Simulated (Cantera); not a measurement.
Feed: 1 mol SiC, a varied amount of H₂O, 440 mol N₂, held at 1000 Pa.

Cantera equilibrium calculation (NASA polynomials, part measured and part estimated; ideal gas, pure solids and liquids). Candidate condensed phases: C, C₆H₆, C₇H₈, C₈H₁₈, H₂O, Si, SiC, SiO₂, Si₂N₂O, Si₃N₄; 151 gas species. N₂ is the only nitrogen source here; it is nearly inert below about 1500 K, so the nitride shown seldom forms there in practice. Mutual solubility and eutectic melting of coexisting phases are not modelled. The numbers say what is thermodynamically allowed, not how fast it happens.

Question: What condenses at these points (T in °C, n(H₂O) in mol): (1950, 0.53); (950, 0.059); (1150, 0.18); (1850, 0.059); (1550, 0.25); (1650, 0.12); (750, 0.12); (950, 0.085)?

Answer: 
| T (°C) | n(H₂O) in mol | condensed phases | Si condensed (%) |
|---|---|---|---|
| 1950 | 0.53 | gas only | 0.0 |
| 950 | 0.059 | C + Si₂N₂O + Si₃N₄ | 100.0 |
| 1150 | 0.18 | SiC + Si₂N₂O | 99.9 |
| 1850 | 0.059 | C + SiC | 25.1 |
| 1550 | 0.25 | SiC | 84.1 |
| 1650 | 0.12 | SiC | 86.9 |
| 750 | 0.12 | C + Si₂N₂O + Si₃N₄ | 100.0 |
| 950 | 0.085 | C + Si₂N₂O + Si₃N₄ | 100.0 |
